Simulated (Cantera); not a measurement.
An adiabatic, constant-volume homogeneous reactor starts with C₂H₄ : O₂ : N₂ = 1 : 6.67 : 25.1 (molar parts), equivalence ratio 0.45, at 1000 K and 760 Torr. Integrator tolerance rtol = 1e-08.

Cantera simulation using GRI-Mech 3.0 (53 species, 325 reactions); the numbers are that mechanism's predictions, not measurements. GRI-Mech 3.0 was tuned for natural gas; its chemistry of ethylene as a main component is partial and can be far from experiment.

Question: What does this change do: initial temperature 1000 to 1173 K?

Answer: 
| quantity | before | after |
|---|---|---|
| time of steepest temperature rise | 0.125 s | 0.542 ms |
| temperature at 9.00 s | 2303 K | 2414 K |
| equilibrium temperature | 2303 K | 2414 K |
| x(C₂H₄) at 9.00 s | <1e-12 (gas-phase equilibrium <1e-12) | <1e-12 (gas-phase equilibrium <1e-12) |
| x(O₂) at 9.00 s | 0.106 (gas-phase equilibrium 0.106) | 0.104 (gas-phase equilibrium 0.104) |
| x(O) at 9.00 s | 0.00108 (gas-phase equilibrium 0.00108) | 0.00209 (gas-phase equilibrium 0.00209) |
| x(H₂) at 9.00 s | 0.000250 (gas-phase equilibrium 0.000250) | 0.000476 (gas-phase equilibrium 0.000476) |
| x(C₂H₂) at 9.00 s | <1e-12 (gas-phase equilibrium <1e-12) | <1e-12 (gas-phase equilibrium <1e-12) |
| x(HCO) at 9.00 s | 6.64e-11 (gas-phase equilibrium 6.64e-11) | 2.50e-10 (gas-phase equilibrium 2.50e-10) |

Question: What does this change do: C2H4 1 to 2.6 parts?

Answer: 
| quantity | before | after |
|---|---|---|
| time of steepest temperature rise | 0.125 s | 0.255 s |
| temperature at 9.00 s | 2303 K | 2924 K |
| equilibrium temperature | 2303 K | 2924 K |
| x(C₂H₄) at 9.00 s | <1e-12 (gas-phase equilibrium <1e-12) | <1e-12 (gas-phase equilibrium <1e-12) |
| x(O₂) at 9.00 s | 0.106 (gas-phase equilibrium 0.106) | 0.0110 (gas-phase equilibrium 0.0110) |
| x(O) at 9.00 s | 0.00108 (gas-phase equilibrium 0.00108) | 0.00513 (gas-phase equilibrium 0.00513) |
| x(H₂) at 9.00 s | 0.000250 (gas-phase equilibrium 0.000250) | 0.0201 (gas-phase equilibrium 0.0201) |
| x(C₂H₂) at 9.00 s | <1e-12 (gas-phase equilibrium <1e-12) | <1e-12 (gas-phase equilibrium <1e-12) |
| x(HCO) at 9.00 s | 6.64e-11 (gas-phase equilibrium 6.64e-11) | 2.12e-7 (gas-phase equilibrium 2.12e-7) |
